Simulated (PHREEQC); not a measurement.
Solution (25 °C): 6.8 mmol/kgw KH2PO4, 0.36 mmol/kgw Na2CO3 and 40 mmol/kgw NaCl. Closed to the air; pH follows from the charge balance.

The numbers come from PHREEQC with the ion-association model, wateq4f.dat.

Each row changes one thing in this solution. Precipitation was switched off in this run.

| case | pH | ionic strength (mol/kgw) | CO2 (mol/kgw) | HCO3- (mol/kgw) | NaHCO3 (mol/kgw) | SI of Halite (NaCl) | SI of Nahcolite (NaHCO3) |
|---|---|---|---|---|---|---|---|
| as made | 5.93 | 0.0481 | 0.000245 | 0.000113 | 1.76e-6 | -4.54 | -4.95 |
| KH2PO4 left out | 10.10 | (withheld) | (withheld) | (withheld) | 2.39e-6 | -4.53 | -4.82 |
| diluted 100-fold with water | 6.19 | 0.000482 | 2.11e-6 | 1.49e-6 | 3.24e-10 | -8.39 | -8.69 |
| KH2PO4 from 0.0068 to 0.0136 mol/kgw | 5.63 | 0.0549 | 0.000291 | 6.81e-5 | 1.04e-6 | -4.55 | -5.18 |
| diluted 5-fold with water | 6.05 | 0.00962 | (withheld) | 2.57e-5 | 9.64e-8 | -5.86 | -6.22 |
| 0.0059 mol/kgw H3PO4 added | 2.66 | 0.0501 | 0.000360 | 8.98e-8 | 1.39e-9 | -4.54 | -8.05 |
| KH2PO4 from 0.0068 to 0.00136 mol/kgw | 6.67 | 0.0425 | 0.000102 | 0.000253 | 4.01e-6 | -4.53 | -4.60 |
| 0.023 mol/kgw K2CO3 added | 10.27 | 0.109 | 6.67e-7 | 0.00713 | 8.84e-5 | -4.64 | -3.24 |

Problem. What belongs in the gaps?

Solution. 
- KH2PO4 left out, ionic strength (mol/kgw): 0.0408
- KH2PO4 left out, CO2 (mol/kgw): 2.23e-8
- KH2PO4 left out, HCO3- (mol/kgw): 0.000151
- diluted 5-fold with water, CO2 (mol/kgw): 4.62e-5

H3PO4, which wateq4f.dat lacks, is added to it with the constant of phreeqc.dat.
